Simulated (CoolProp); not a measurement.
A simple Rankine cycle with acetone: condensing at 294.15 K, boiler at 0.169 MPa, turbine inlet 347.1 K, turbine efficiency 0.65, pump efficiency 0.7, no recuperator. Each further row changes one setting.

Values from CoolProp's reference Helmholtz-energy equation of state, Lemmon 2006. It is a short technical equation, of lower accuracy than the large ones.

```
case                             thermal efficiency (%)  net work (kJ/kg)  heat in (kJ/kg)  turbine exit temperature (K)  volume ratio over the turbine
-------------------------------  ----------------------  ----------------  ---------------  ----------------------------  -----------------------------
as stated                                           8.7              52.2              599                         300.3                           5.96
turbine inlet 367.1 K                               8.9              56.0              632                         321.3                           5.97
condensing temperature 286.15 K                    10.0              61.6              616                         292.2                           8.42
boiler pressure 0.118 MPa                           7.2              43.6              604                         310.3                           4.22
turbine efficiency 0.55                             7.4              44.2              599                         306.1                           6.09
```
